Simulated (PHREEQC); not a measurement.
PHREEQC input (ion-association model, wateq4f.dat):

```
SOLUTION_SPECIES
  PO4-3 + 3H+ = H3PO4  # constants of phreeqc.dat
    -log_k 21.721
    -delta_h -10.1 kJ
SOLUTION 1
  temp 25
  units mol/kgw
  pH 7 charge
  F 0.000757
  Na 3.7e-05
  P 1.2e-05
END
```

Output:

```
Initial solution 1.

-----------------------------Solution composition------------------------------

	Elements           Molality       Moles

	F                 7.570e-04   7.570e-04
	Na                3.700e-05   3.700e-05
	P                 1.200e-05   1.200e-05

----------------------------Description of solution----------------------------

                                       pH  =   3.368      Charge balance
                                       pe  =   4.000
                        Activity of water  =   1.000
                 Ionic strength (mol/kgw)  =   4.762e-04
                       Mass of water (kg)  =   1.000e+00
                 Total alkalinity (eq/kg)  =  -7.320e-04
                       Temperature (°C)  =  25.00
                  Electrical balance (eq)  =   6.282e-19
 Percent error, 100*(Cat-|An|)/(Cat+|An|)  =   0.00
                               Iterations  =   9
                                  Total H  = 1.110132e+02
                                  Total O  = 5.550626e+01

----------------------------Distribution of species----------------------------

                                               Log       Log       Log    mole V
   Species          Molality    Activity  Molality  Activity     Gamma  cm³/mol

   H+              4.392e-04   4.287e-04    -3.357    -3.368    -0.010      0.00
   OH-             2.394e-11   2.335e-11   -10.621   -10.632    -0.011     (0)
   H2O             5.551e+01   1.000e+00     1.744    -0.000     0.000     18.07
F             7.570e-04
   F-              4.643e-04   4.529e-04    -3.333    -3.344    -0.011     (0)
   HF              2.912e-04   2.912e-04    -3.536    -3.536     0.000     (0)
   HF2-            5.188e-07   5.060e-07    -6.285    -6.296    -0.011     (0)
   H2F2            2.210e-07   2.210e-07    -6.656    -6.656     0.000     (0)
   NaF             9.403e-09   9.404e-09    -8.027    -8.027     0.000     (0)
H(0)          2.602e-18
   H2              1.301e-18   1.301e-18   -17.886   -17.886     0.000     (0)
Na            3.700e-05
   Na+             3.699e-05   3.608e-05    -4.432    -4.443    -0.011     (0)
   NaF             9.403e-09   9.404e-09    -8.027    -8.027     0.000     (0)
   NaHPO4-         1.152e-13   1.123e-13   -12.939   -12.949    -0.011     (0)
O(0)          0.000e+00
   O2              0.000e+00   0.000e+00   -56.609   -56.609     0.000     (0)
P             1.200e-05
   H2PO4-          1.130e-05   1.103e-05    -4.947    -4.958    -0.011     (0)
   H3PO4           6.960e-07   6.960e-07    -6.157    -6.157     0.000     (0)
   HPO4-2          1.763e-09   1.597e-09    -8.754    -8.797    -0.043     (0)
   NaHPO4-         1.152e-13   1.123e-13   -12.939   -12.949    -0.011     (0)
   PO4-3           2.098e-18   1.679e-18   -17.678   -17.775    -0.097     (0)

------------------------------Saturation indices-------------------------------

  Phase               SI** log IAP   log K(298 K,   1 atm)

  H2(g)           -14.74    -17.89   -3.15  H2
  H2O(g)           -1.51     -0.00    1.51  H2O
  O2(g)           -53.72    -56.61   -2.89  O2

**For a gas, SI = log10(fugacity). Fugacity = pressure * phi / 1 atm.
  For ideal gases, phi = 1.
```

Precipitation was switched off in this run. Complexes and solids missing from the database can't appear. H3PO4, which wateq4f.dat lacks, is added to it with the constant of phreeqc.dat. Rows of some solids may be left out of the saturation table. The pe isn't typed and stays at its default of 4, so the indices of metals, sulfur and redox gases mean little.
